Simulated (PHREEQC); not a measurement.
0.14 g of hydrous ferric oxide (600 m²/g; 0.2 weak and 0.005 strong sites per Fe, Dzombak-Morel constants, diffuse double layer) in 1 kg of water with 0.005 mol/kgw of an inert sodium salt and 0.38 mmol/kgw MnCl2, 0.00096 mmol/kgw CuSO4 and 0.014 mmol/kgw Ag2SO4, at 25 °C; the pH is set by adding NaOH or the inert anion's acid. The system is closed to oxygen. No CO2 enters from the air. Precipitation was switched off in this run.

Base run: PHREEQC, ion-association model, wateq4f.dat. Each further column changes one thing. The table gives S sorbed (%).

| pH | base | no electrostatic term (-no_edl) | background salt from 0.005 to 0.0005 mol/kgw | oxide from 0.14 to 0.7 g/kgw |
|---|---|---|---|---|
| 3 | 100.0 | 0.1 | 100.0 | 100.0 |
| 3.5 | 100.0 | 0.1 | 100.0 | 100.0 |
| 4 | 99.9 | 0.1 | 100.0 | 100.0 |
| 4.5 | 99.8 | 0.1 | 99.9 | 100.0 |
| 5 | 99.2 | 0.1 | 99.6 | 99.9 |
| 5.5 | 96.0 | 0.1 | 97.9 | 99.5 |
| 6 | 81.7 | 0.1 | 87.8 | 97.1 |
| 6.5 | 47.3 | 0.1 | 55.8 | 84.7 |
| 7 | 16.1 | 0.1 | 20.7 | 48.7 |
| 7.5 | 5.8 | 0.1 | 7.8 | 17.9 |
| 8 | 2.6 | 0.0 | 3.5 | 4.5 |
| 8.5 | 1.0 | 0.0 | 1.3 | 0.7 |
| 9 | 0.3 | 0.0 | 0.5 | 0.1 |

In at least one series the solution becomes supersaturated in solids that the run did not let form, among them Cerargyrite. The database's constant for dissolved Cu(OH)2 is higher than later reviews accept. The oxide is taken as insoluble; below pH 4 it would dissolve.
